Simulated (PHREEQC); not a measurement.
HCl is added in steps, without added water, to 1 kg of water holding 4.5 mmol/kgw HF, 0.076 mmol/kgw KF and 0.12 mmol/kgw H2SiF6, at 90 °C. Oxygen is held at 0.21 atm. The system is closed to CO2. Nothing may precipitate in this run.

Base run: PHREEQC, ion-association model, phreeqc.dat. Each further column changes one thing. The table gives F- (mol/kgw).

```csv
HCl added (mol),base,diluted 100-fold with water,HF from 0.0045 to 0.00495 mol/kgw,solids may form
0,0.000950,[?],0.000992,0.000950
0.002188,0.000399,[?],0.000428,0.000399
0.004812,0.000220,[?],0.000237,0.000220
0.007,0.000160,[?],0.000173,0.000160
0.009187,0.000127,[?],0.000137,0.000127
0.01181,0.000102,[?],0.000110,0.000102
0.014,8.76e-5,[?],9.50e-5,8.76e-5
```

What belongs in the gaps?


- 0, diluted 100-fold with water: 4.31e-5
- 0.002188, diluted 100-fold with water: 4.51e-6
- 0.004812, diluted 100-fold with water: 2.26e-6
- 0.007, diluted 100-fold with water: 1.62e-6
- 0.009187, diluted 100-fold with water: 1.27e-6
- 0.01181, diluted 100-fold with water: 1.02e-6
- 0.014, diluted 100-fold with water: 8.77e-7

Constants without temperature data keep their 25 °C values here. SiF6-2 is the database's only silicon fluoride. Solids allowed in the column 'solids may form': SiO2(a), Sylvite.
